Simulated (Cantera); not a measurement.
An adiabatic, constant-volume homogeneous reactor starts with CH4 : H2 : O2 : N2 : H2O = 1 : 0.36 : 1.98 : 7.45 : 0.23 (molar parts), equivalence ratio 1.1, at 1800 K and 1.00 bar.

Cantera simulation using GRI-Mech 3.0 (53 species, 325 reactions); the numbers are that mechanism's predictions, not measurements.

Problem. Predict: time of steepest temperature rise; temperature at 0.100 s; equilibrium temperature; x(H2) at 0.100 s; x(O2) at 0.100 s; x(HCO) at 0.100 s; x(H2O2) at 0.100 s; x(CH2O) at 0.100 s; x(H) at 0.100 s.

Solution. time of steepest temperature rise: 61.6 µs
temperature at 0.100 s: 2977 K
equilibrium temperature: 2977 K
x(H2) at 0.100 s: 0.0383 (gas-phase equilibrium 0.0383)
x(O2) at 0.100 s: 0.0166 (gas-phase equilibrium 0.0166)
x(HCO) at 0.100 s: 1.65e-7 (gas-phase equilibrium 1.65e-7)
x(H2O2) at 0.100 s: 4.49e-7 (gas-phase equilibrium 4.49e-7)
x(CH2O) at 0.100 s: 1.49e-9 (gas-phase equilibrium 1.49e-9)
x(H) at 0.100 s: 0.0218 (gas-phase equilibrium 0.0218)
